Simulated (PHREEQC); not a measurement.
Acid mine or pickling water: an equilibrium model

Synthetic water in mmol/kgw, 65 °C, pH 1.88, pe 10.6:

| constituent | mmol/kgw |
|---|---|
| Na | 107 |
| K | 0.853 |
| Ca | 3.17 |
| Mg | 0.394 |
| Cl | 17.7 |
| S(6) | 60.4 |
| Cu(2) | 0.0183 |
| Ba | 0.02 |

Valence states are taken as typed.

Equilibrium calculation in PHREEQC: ion-association model, phreeqc.dat.

The ionic strength comes out as 0.136 mol/kgw and the specific conductance is 28200 µS/cm. The density is 0.987 g/cm³, the total alkalinity is -48.7 meq/kg and the charge-balance error is 11.3 %.

```tsv
species	molality	activity	log γ
Na+	0.103	0.0771	-0.124
HSO4-	0.0320	0.0240	-0.126
SO4-2	0.0224	0.00694	-0.509
Cl-	0.0177	0.0129	-0.138
H+	0.0165	0.0132	-0.096
NaSO4-	0.00444	0.00335	-0.122
Ca+2	0.00193	0.000638	-0.481
CaSO4	0.000994	0.00103	0.014
K+	0.000785	0.000569	-0.140
CaHSO4+	0.000246	0.000184	-0.126
```

No solid was allowed to form. Saturation is exceeded, for instance for Barite; the values hold only as long as no solid forms. Constants without temperature data keep their 25 °C values here.
